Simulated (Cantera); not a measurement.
# TEOS + H2O + N2 (silicon oxide and oxynitride deposition)

A closed system holds: 1 mol TEOS, 0.13 mol H2O, a varied amount of N2, equilibrated at 35.0 Pa.

These are equilibrium values from Cantera (NASA tables, ideal gas, pure condensed phases), not measurements of a reactor. Candidate condensed phases: C, C6H6, C7H8, C8H18, H2O, Si, SiC, SiO2, Si2N2O, Si3N4; 151 gas species. The feed counts by its element totals alone. N2 is the only nitrogen source here; it is nearly inert below about 1500 K, so the nitride shown seldom forms there in practice. Mutual solubility and eutectic melting of coexisting phases are not modelled. Equilibrium is a limit: real reactors are often held back by kinetics, nucleation or transport.

Task: Map the stable condensed phases over T = 550, 650, 750, 850, 950, 1050, 1150, 1250, 1350, 1450, 1550, 1650, 1750 K and n(N2) in mol = 1.4, 2.7, 4, 5.3, 6.6, 7.9, 9.2, 11, 12, 13, 14, 16.

Result: 
```
T in K \ n(N2) in mol
         1.4 2.7   4 5.3 6.6 7.9 9.2  11  12  13  14  16
   1750    A   A   A   A   A   A   A   A   A   A   A   A
   1650    A   A   A   A   A   A   A   A   A   A   A   A
   1550    A   A   A   A   A   A   A   A   A   A   A   A
   1450    A   A   A   A   A   A   A   A   A   A   A   A
   1350    A   A   A   A   B   C   C   C   C   C   C   C
   1250    C   C   C   C   C   C   C   C   C   C   C   C
   1150    C   C   C   C   C   C   C   C   C   C   C   C
   1050    D   D   E   E   E   E   E   C   C   C   C   C
    950    D   D   D   D   D   D   D   D   D   D   D   D
    850    D   D   D   D   D   D   D   D   D   D   D   D
    750    D   D   D   D   D   D   D   D   D   D   D   D
    650    D   D   D   D   D   D   D   D   D   D   D   D
    550    D   D   D   D   D   D   D   D   D   D   D   D
```
A: C + SiC; B: C + SiC + Si2N2O; C: C + Si2N2O; D: C + SiO2; E: C + SiO2 + Si2N2O.
